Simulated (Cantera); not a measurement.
A freely propagating, adiabatic, planar premixed flame of CH3OH : O2 : N2 : H2 = 1 : 1.07 : 3.64 : 0.0077 (molar parts), unburnt at 475 K and 65000 Pa; mixture-averaged transport, grid criteria slope 0.08 and curve 0.16, no radiation.

Detailed kinetics in Cantera: GRI-Mech 3.0 (53 species, 325 reactions). GRI-Mech 3.0 was tuned for natural gas; its chemistry of methanol as a main component is partial and can be far from experiment. Burning velocities carry a grid error of a few per cent, more on coarse grids.

Predict: laminar burning velocity; thermal thickness; peak x(CH2CO); peak x(H2O2); peak x(HCO); peak x(OH).


| Quantity | Result |
|---|---|
| laminar burning velocity | 121 cm/s |
| thermal thickness | 0.328 mm |
| peak x(CH2CO) | 2.22e-5 |
| peak x(H2O2) | 0.00189 |
| peak x(HCO) | 0.000502 |
| peak x(OH) | 0.00799 |
